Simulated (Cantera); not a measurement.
# Reactions in the system N-O-Ti

Standard-state values (1 bar) from the NASA 1993 polynomials, evaluated with Cantera. Values are per mole of reaction as written; species without (g) are pure solids or liquids, kept so even where they would boil at 1 bar. TiN, TiO: taken at fixed stoichiometry.

TiO + N2(g) ⇌ TiN + NO(g)

| T (K) | ΔH° (kJ) | ΔS° (J/K) | ΔG° (kJ) | log10 K | condensed phases |
|---|---|---|---|---|---|
| 1775 | 283.0 | 3.8 | 276.3 | -8.13 | TiO(s), TiN(s) |
| 1975 | 280.1 | 2.2 | 275.7 | -7.29 | TiO(s), TiN(s) |
| 2175 | 236.8 | -19.2 | 278.5 | -6.69 | TiO(l), TiN(s) |
| 2375 | 236.2 | -19.4 | 282.3 | -6.21 | TiO(l), TiN(s) |
| 2575 | 236.0 | -19.5 | 286.2 | -5.81 | TiO(l), TiN(s) |

Ti2O3 + 2 NO2(g) ⇌ 2 TiN + 7 O(g)

| T (K) | ΔH° (kJ) | ΔS° (J/K) | ΔG° (kJ) | log10 K | condensed phases |
|---|---|---|---|---|---|
| 1775 | 2529.2 | 653.3 | 1369.6 | -40.30 | Ti2O3(s), TiN(s) |
| 1975 | 2528.5 | 652.9 | 1238.9 | -32.77 | Ti2O3(s), TiN(s) |
| 2175 | 2423.3 | 603.2 | 1111.3 | -26.69 | Ti2O3(l), TiN(s) |
| 2375 | 2422.8 | 603.0 | 990.7 | -21.79 | Ti2O3(l), TiN(s) |
| 2575 | 2422.8 | 603.0 | 870.1 | -17.65 | Ti2O3(l), TiN(s) |

N2(g) + 4 TiO(g) ⇌ 2 TiN + 2 TiO2

| T (K) | ΔH° (kJ) | ΔS° (J/K) | ΔG° (kJ) | log10 K | condensed phases |
|---|---|---|---|---|---|
| 1775 | -2680.5 | -852.6 | -1167.2 | 34.35 | TiN(s), TiO2(rutile) |
| 1975 | -2663.3 | -843.4 | -997.6 | 26.38 | TiN(s), TiO2(rutile) |
| 2175 | -2509.5 | -771.0 | -832.7 | 20.00 | TiN(s), TiO2(l) |
| 2375 | -2482.5 | -759.1 | -679.7 | 14.95 | TiN(s), TiO2(l) |
| 2575 | -2455.0 | -748.0 | -529.0 | 10.73 | TiN(s), TiO2(l) |
